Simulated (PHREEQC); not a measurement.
PHREEQC input (ion-association model, phreeqc.dat):

```
SOLUTION 1
  temp 20
  units mol/kgw
  pH 7 charge
  F 0.0403
  N(-3) 0.02
  Si 5e-05
  Cl 0.061
END
```

Output (species under 1e-12 mol/kgw left out):

```
Initial solution 1.

-----------------------------Solution composition------------------------------

	Elements           Molality       Moles

	Cl                6.100e-02   6.100e-02
	F                 4.030e-02   4.030e-02
	N(-3)             2.000e-02   2.000e-02
	Si                5.000e-05   5.000e-05

----------------------------Description of solution----------------------------

                                       pH  =   1.447      Charge balance
                                       pe  =   4.000
    Specific Conductance (µS/cm,  20°C)  = 16030
                        Density (g/cm³)  =   0.99963
                               Volume (L)  =   1.00374
                        Activity of water  =   0.997
                 Ionic strength (mol/kgw)  =   6.230e-02
                       Mass of water (kg)  =   1.000e+00
                 Total alkalinity (eq/kg)  =  -8.130e-02
                       Temperature (°C)  =  20.00
                  Electrical balance (eq)  =  -3.854e-17
 Percent error, 100*(Cat-|An|)/(Cat+|An|)  =  -0.00
                               Iterations  =  13
                                  Total H  = 1.111735e+02
                                  Total O  = 5.550622e+01

----------------------------Distribution of species----------------------------

                                               Log       Log       Log    mole V
   Species          Molality    Activity  Molality  Activity     Gamma  cm³/mol

   H+              4.225e-02   3.573e-02    -1.374    -1.447    -0.073      0.00
   H2O             5.551e+01   9.972e-01     1.744    -0.001     0.000     18.05
Cl            6.100e-02
   Cl-             6.100e-02   4.887e-02    -1.215    -1.311    -0.096     18.10
F             4.030e-02
   HF              3.871e-02   3.927e-02    -1.412    -1.406     0.006     12.26
   F-              1.004e-03   8.010e-04    -2.998    -3.096    -0.098     -1.19
   HF2-            1.429e-04   1.157e-04    -3.845    -3.937    -0.092     22.01
   SiF6-2          5.000e-05   2.191e-05    -4.301    -4.659    -0.358     43.01
N(-3)         2.000e-02
   NH4+            2.000e-02   1.571e-02    -1.699    -1.804    -0.105     17.96
   NH3             1.724e-10   1.749e-10    -9.763    -9.757     0.006     24.19
Si            5.000e-05
   SiF6-2          5.000e-05   2.191e-05    -4.301    -4.659    -0.358     43.01
   H4SiO4          2.052e-11   2.081e-11   -10.688   -10.682     0.006     52.53

------------------------------Saturation indices-------------------------------

  Phase               SI** log IAP   log K(293 K,   1 atm)

  Chalcedony       -7.07    -10.68   -3.61  SiO2
  H2(g)           -10.93    -14.02   -3.09  H2
  H2O(g)           -1.63     -0.00    1.63  H2O
  NH3(g)          -11.66     -9.76    1.90  NH3
  O2(g)           -63.13    -65.98   -2.85  O2
  Quartz           -6.62    -10.68   -4.06  SiO2
  SiO2(a)          -7.93    -10.68   -2.75  SiO2

**For a gas, SI = log10(fugacity). Fugacity = pressure * phi / 1 atm.
  For ideal gases, phi = 1.
```

This is a speciation only: nothing precipitates in the calculation. Species that the database lacks are ignored. SiF6-2 is the database's only silicon fluoride. Rows of some solids may be left out of the saturation table. The pe isn't typed and stays at its default of 4, so the indices of metals, sulfur and redox gases mean little.
